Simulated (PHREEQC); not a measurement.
Predominance of As at 25 °C: total As 0.002 mol/kgw, in an inert sodium salt; pH is set by adding NaOH or an inert acid, and the ionic strength runs from 0.016 to 0.16 mol/kgw over the map. No CO2 enters from the air. The second axis is pe, inside the stability field of water, with full redox equilibrium. The run lets Arsenolite, As_native precipitate or redissolve, and no other solid.  Each point names the form that holds most of the As.

Computed with PHREEQC (ion-association model, wateq4f.dat).

Q: Which form predominates at each of these points? (1) pH 9, pe 7 (Eh 0.41 V); (2) pH 1, pe 17 (Eh 1.01 V); (3) pH 13, pe 1 (Eh 0.06 V); (4) pH 10, pe 8 (Eh 0.47 V).

A: (1) HAsO4-2; (2) H3AsO4 (aq); (3) AsO4-3; (4) HAsO4-2.

Phases and species missing from the database can't appear, and slow reactions may keep a real system off this map.
